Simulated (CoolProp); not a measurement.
Vapour-liquid equilibrium of R125 (1) + CF3OCH3 (HFE-143m) (2) at 41.15 °C; x and y are mole fractions of (1).

Values from CoolProp's multi-fluid Helmholtz-energy mixture model, Lemmon 2005 and Akasaka 2012; pair parameters Bell 2016.

**Question.** Give the bubble pressure and the first vapour's composition at x = 0.35, 0.5, 0.95. Is there an azeotrope?

**Answer.** x = 0.35: 12.55 bar, y = 0.491; x = 0.5: 14.25 bar, y = 0.639; x = 0.95: 19.94 bar, y = 0.969. No azeotrope shows between x = 0.05 and 0.95.

Pair parameters are fitted to limited data, so mixtures are less certain than the pure fluids.
